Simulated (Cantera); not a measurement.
Gas-phase reforming

A perfectly stirred reactor is fed with CH4 : H2O = 1 : 4.5 (molar parts), at 428 Torr; it is held at 1750 K, and followed from long to short residence time.

Cantera simulation using GRI-Mech 3.0 (53 species, 325 reactions); the numbers are that mechanism's predictions, not measurements.

```json
[
 {"τ (s)": "8.4", "x CH4": "0.00391", "x H2O": "0.447", "x CH2O": "3.20e-7", "x CH3": "3.72e-5", "x H2O2": "1.12e-11", "x O": "4.49e-9", "x C2H4": "6.90e-6"},
 {"τ (s)": "2.4", "x CH4": "0.00852", "x H2O": "0.463", "x CH2O": "7.53e-7", "x CH3": "8.26e-5", "x H2O2": "1.24e-11", "x O": "4.58e-9", "x C2H4": "3.12e-5"},
 {"τ (s)": "0.70", "x CH4": "0.0160", "x H2O": "0.499", "x CH2O": "1.71e-6", "x CH3": "0.000161", "x H2O2": "1.56e-11", "x O": "4.66e-9", "x C2H4": "9.83e-5"},
 {"τ (s)": "0.20", "x CH4": "0.0272", "x H2O": "0.561", "x CH2O": "3.97e-6", "x CH3": "0.000293", "x H2O2": "2.25e-11", "x O": "4.77e-9", "x C2H4": "0.000231"},
 {"τ (s)": "0.058", "x CH4": "0.0430", "x H2O": "0.636", "x CH2O": "9.08e-6", "x CH3": "0.000501", "x H2O2": "3.41e-11", "x O": "5.11e-9", "x C2H4": "0.000460"},
 {"τ (s)": "0.017", "x CH4": "0.0667", "x H2O": "0.703", "x CH2O": "1.95e-5", "x CH3": "0.000825", "x H2O2": "4.75e-11", "x O": "5.89e-9", "x C2H4": "0.000985"},
 {"τ (s)": "0.0048", "x CH4": "0.101", "x H2O": "0.754", "x CH2O": "3.83e-5", "x CH3": "0.00130", "x H2O2": "5.95e-11", "x O": "7.64e-9", "x C2H4": "0.00228"},
 {"τ (s)": "0.0014", "x CH4": "0.138", "x H2O": "0.789", "x CH2O": "6.14e-5", "x CH3": "0.00179", "x H2O2": "6.78e-11", "x O": "1.05e-8", "x C2H4": "0.00393"}
]
```
x: mole fraction; the columns are a selection and need not sum to one.
